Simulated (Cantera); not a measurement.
Input (Python, Cantera) and output of one run.

```python
import numpy as np
import cantera as ct

gas_names = """
    C CCL CCL2 CCL3 CCL4 CH CHCL CHCL3 CH2 CH2CL2 CH3 CH3CL CH4 C2 C2CL2 C2CL4 C2CL6 C2H C2HCL
    C2H2,acetylene C2H2,vinylidene C2H3,vinyl C2H4 C2H5 C2H6 C3 C3H3,propargyl C3H4,allene C3H4,propyne
    C3H4,cyclo- C3H5,allyl C3H6,propylene C3H6,cyclo- C3H7,n-propyl C3H7,i-propyl C3H8 C4 C4H2
    C4H4,1,3-cyclo- C4H6,butadiene C4H6,2-butyne C4H6,cyclo- C4H8,1-butene C4H8,cis2-buten
    C4H8,tr2-butene C4H8,isobutene C4H8,cyclo- C4H9,n-butyl C4H9,i-butyl C4H9,s-butyl C4H9,t-butyl
    C4H10,isobutane C4H10,n-butane C5 C5H6,1,3cyclo- C5H8,cyclo- C5H10,1-pentene C5H10,cyclo-
    C5H11,pentyl C5H11,t-pentyl C5H12,n-pentane C5H12,i-pentane CH3C(CH3)2CH3 C6H2 C6H5,phenyl C6H6
    C6H10,cyclo- C6H12,1-hexene C6H12,cyclo- C6H13,n-hexyl C7H7,benzyl C7H8 C7H14,1-heptene
    C7H15,n-heptyl C7H16,n-heptane C8H8,styrene C8H10,ethylbenz C8H16,1-octene C8H17,n-octyl
    C8H18,isooctane C8H18,n-octane C9H19,n-nonyl C10H8,naphthale C10H21,n-decyl C12H9,o-bipheny
    C12H10,bipheny CL CL2 H HCL H2 Si SiC SiC2 SiC4H12 SiCL SiCL2 SiCL3 SiCL4 SiH SiHCL3 SiH2 SiH2CL2
    SiH3 SiH3CL SiH4 Si2 Si2C Si3
""".split()
cond_names = """
    C(gr) C6H6(L) C7H8(L) C8H18(L),n-octa Si(cr) Si(L) SiC(b)
""".split()


def load(file, names, dense=False):
    # The tables refer to 1 bar. Condensed volumes are neglected.
    table = {s.name: s for s in ct.Species.list_from_file(file)}
    out = []
    for n in names:
        d = dict(table[n].input_data)
        d["thermo"] = dict(d["thermo"], **{"reference-pressure": 1e5})
        if dense:
            d["equation-of-state"] = {"model": "constant-volume", "density": "1e6 g/cm^3"}
        out.append(ct.Species.from_dict(d))
    return out


gas = ct.Solution(thermo="ideal-gas", species=load("nasa_gas.yaml", gas_names))
cond = {s.name: ct.Solution(thermo="fixed-stoichiometry", species=[s], name=s.name)
        for s in load("nasa_condensed.yaml", cond_names, dense=True)}
atoms = {
    'SiH2Cl2': {'Si': 1, 'H': 2, 'CL': 2},
    'C3H8': {'C': 3, 'H': 8},
    'H2': {'H': 2},
}
top_T = {'C(gr)': 4500, 'SiC(b)': 3050}  # K; cautious upper limits of use, not melting points


def equilibrate(T, P, feed):
    n = {}
    for name, mol in feed.items():
        for a, k in atoms[name].items():
            n[a] = n.get(a, 0.0) + k * mol
    gas.TPX = T, P, n
    mass = sum(n.values()) * gas.mean_molecular_weight
    gas.equilibrate("TP")
    valid = [c for c in cond.values() if c.min_temp <= T <= top_T.get(c.name, c.max_temp)]
    mix = ct.Mixture([(gas, mass / gas.mean_molecular_weight)] + [(c, 0.0) for c in valid])
    mix.T, mix.P = T, P
    mix.equilibrate("TP", solver="vcs", rtol=1e-11, max_steps=5000)
    return mix


results = []
feed = {'SiH2Cl2': 1, 'C3H8': 0.095, 'H2': 1100}  # mol
T = 1073.15  # K
P = 87000  # Pa
mix = equilibrate(T, P, feed)
results.append((T, P, feed, dict(zip(mix.species_names, mix.species_moles))))
x = sorted(zip(gas.X, gas.species_names), reverse=True)
print(f"T = {T:g} K  P = {P:g} Pa  gas = {mix.phase_moles(0):.4g} mol")
print("   x: " + "  ".join(f"{s} {v:.3e}" for v, s in x if v > 0.001))
print("   condensed (mol): " + ("  ".join(f"{mix.phase(i).name} {mix.phase_moles(i):.4g}"
      for i in range(1, mix.n_phases) if mix.phase_moles(i) > 1e-12) or "none"))
```

Output:

```
T = 1073.15 K  P = 87000 Pa  gas = 1102 mol
   x: H2 9.982e-01  HCL 1.674e-03
   condensed (mol): Si(cr) 0.6825  SiC(b) 0.2539
```

These are equilibrium values from Cantera (NASA tables, ideal gas, pure condensed phases), not measurements of a reactor. Mutual solubility and eutectic melting of coexisting phases are not modelled.
